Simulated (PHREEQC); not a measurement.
Make-up at 25 °C: 0.0016 mol FeCl3, 0.0005 mol H3AsO4, 3.9e-05 mol NaF, 0.026 mol Na2SO4 and 0.0012 mol TMAH per kg of water. Closed to the air; pH follows from the charge balance.

Model: ion-association model, wateq4f.dat, run in PHREEQC.

No solid was allowed to form.

Question: Estimate the pH, ionic strength.

Answer: pH 3.71; ionic strength 0.0766 mol/kgw.

Question: In which forms is Na present?

Answer: Na+ 96 %, NaSO4- 4.4 % of the Na.

The solution is supersaturated, for example in Jarosite-Na, Fe(OH)3(a), so a real one may precipitate; this is no full list. Species that the database lacks are ignored. The database's scorodite may be far more soluble than the real mineral, and it has no iron arsenate complexes; the constant wasn't checked at its source. (CH3)4N+ isn't in the database: it is added as a free cation with an ion size of 4 Å. Fluoro complexes past AlF4- and FeF3 are missing from the database.
